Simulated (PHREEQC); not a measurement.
A solution holds 0.00083 mol/kgw H3AsO4, 0.288 mol/kgw NaOH and 0.079 mol/kgw CaCl2, at 5 °C. Closed to the air; pH follows from the charge balance.

Computed with PHREEQC (ion-association model, wateq4f.dat).

Q: Give the saturation index SI = log(IAP/K) of Portlandite (Ca(OH)2), Halite (NaCl), before anything precipitates. Which could form?

A: Portlandite +0.92; Halite -3.19. Supersaturated: Portlandite. (pH 13.90.)

Constants without temperature data keep their 25 °C values here. The database has no arsenate complexes of Ca.

A positive SI says that a solid can form, not how fast.
